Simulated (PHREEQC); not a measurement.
Part of a PHREEQC output (ion-association model, phreeqc.dat) (species under 1e-09 mol/kgw left out):

```
Initial solution 1.

-----------------------------Solution composition------------------------------

	Elements           Molality       Moles

	Cl                9.800e-04   9.800e-04
	F                 4.800e-02   4.800e-02
	K                 9.800e-04   9.800e-04
	Na                4.800e-02   4.800e-02

----------------------------Description of solution----------------------------

                                       pH  =   7.871      Charge balance
                                       pe  =   4.000
    Specific Conductance (µS/cm,  25°C)  = 4437
                        Density (g/cm³)  =   0.99920
                               Volume (L)  =   1.00289
                        Activity of water  =   0.998
                 Ionic strength (mol/kgw)  =   4.813e-02
                       Mass of water (kg)  =   1.000e+00
                 Total alkalinity (eq/kg)  =  -1.009e-11
                       Temperature (°C)  =  25.00
                  Electrical balance (eq)  =  -3.317e-10
 Percent error, 100*(Cat-|An|)/(Cat+|An|)  =  -0.00
                               Iterations  =   4
                                  Total H  = 1.110124e+02
                                  Total O  = 5.550622e+01

----------------------------Distribution of species----------------------------

                                               Log       Log       Log    mole V
   Species          Molality    Activity  Molality  Activity     Gamma  cm³/mol

   OH-             9.214e-07   7.500e-07    -6.036    -6.125    -0.089     -3.88
   H+              1.575e-08   1.347e-08    -7.803    -7.871    -0.068      0.00
   H2O             5.551e+01   9.983e-01     1.744    -0.001     0.000     18.07
Cl            9.800e-04
   Cl-             9.800e-04   8.005e-04    -3.009    -3.097    -0.088     18.25
F             4.800e-02
   F-              4.715e-02   3.838e-02    -1.327    -1.416    -0.089     -1.14
   NaF             8.516e-04   8.611e-04    -3.070    -3.065     0.005      7.26
   HF              7.669e-07   7.755e-07    -6.115    -6.110     0.005     12.50
   HF2-            1.387e-07   1.142e-07    -6.858    -6.942    -0.084     22.24
K             9.800e-04
   K+              9.800e-04   7.991e-04    -3.009    -3.097    -0.089      9.17
Na            4.800e-02
   Na+             4.715e-02   3.899e-02    -1.327    -1.409    -0.083     -1.22
   NaF             8.516e-04   8.611e-04    -3.070    -3.065     0.005      7.26

------------------------------Saturation indices-------------------------------

  Phase               SI** log IAP   log K(298 K,   1 atm)

  H2(g)           -23.79    -26.89   -3.10  H2
  H2O(g)           -1.50     -0.00    1.50  H2O
  Halite           -6.08     -4.51    1.57  NaCl
  O2(g)           -35.71    -38.60   -2.89  O2
  Sylvite          -7.09     -6.19    0.90  KCl

**For a gas, SI = log10(fugacity). Fugacity = pressure * phi / 1 atm.
  For ideal gases, phi = 1.
```

Q: What share of the F does its main species hold, and what mean charge does dissolved F carry?

A: F- holds 98 % of the F; over all its species the charge per F is -0.98.

This is a speciation only: nothing precipitates in the calculation. Rows of some solids may be left out of the saturation table. The pe isn't typed and stays at its default of 4, so the indices of metals, sulfur and redox gases mean little.
